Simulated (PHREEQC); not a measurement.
Solution (25 °C): 1.4 mol/kgw MgSO4. Closed to the air; pH follows from the charge balance.

Computed with PHREEQC (Pitzer model, pitzer.dat).

Question: Give the saturation index SI = log(IAP/K) of Brucite (Mg(OH)2), Hexahydrite (MgSO4:6H2O), Epsomite (MgSO4:7H2O), Kieserite (MgSO4:H2O), before anything precipitates. Which could form?

Answer: Brucite -5.08; Hexahydrite -0.83; Epsomite -0.56; Kieserite -2.07. All of them are undersaturated.
